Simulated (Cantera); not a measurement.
# CH3SiH3 + C3H8 + H2 (silicon carbide growth)

A closed system holds: 1 mol CH3SiH3, 0.014 mol C3H8, a varied amount of H2, held at 248 Torr.

These are equilibrium values from Cantera (NASA tables, ideal gas, pure condensed phases), not measurements of a reactor. Candidate condensed phases: C, C6H6, C7H8, C8H18, Si, SiC; 87 gas species. The feed counts by its element totals alone. Rates play no part.

Task: Map the stable condensed phases over T = 1125, 1200, 1275, 1350, 1425, 1500, 1575, 1650, 1725, 1800, 1875, 1950, 2025, 2100 °C and n(H2) in mol = 12, 17, 23, 32, 45, 63, 87, 120, 170, 230.

Result: 
```
T in °C \ n(H2) in mol
          12  17  23  32  45  63  87 120 170 230
   2100    A   A   A   A   A   A   A   A   A   A
   2025    A   A   A   A   A   A   A   A   A   A
   1950    A   A   A   A   A   A   A   A   A   A
   1875    A   A   A   A   A   A   A   A   A   A
   1800    B   A   A   A   A   A   A   A   A   A
   1725    B   B   A   A   A   A   A   A   A   A
   1650    B   B   B   B   A   A   A   A   A   A
   1575    B   B   B   B   B   A   A   A   A   A
   1500    B   B   B   B   B   B   A   A   A   A
   1425    B   B   B   B   B   B   A   A   A   A
   1350    B   B   B   B   B   B   A   A   A   A
   1275    B   B   B   B   B   A   A   A   A   A
   1200    B   B   B   B   A   A   A   A   A   A
   1125    B   B   B   A   A   A   A   A   A   A
```
A: SiC; B: C + SiC.
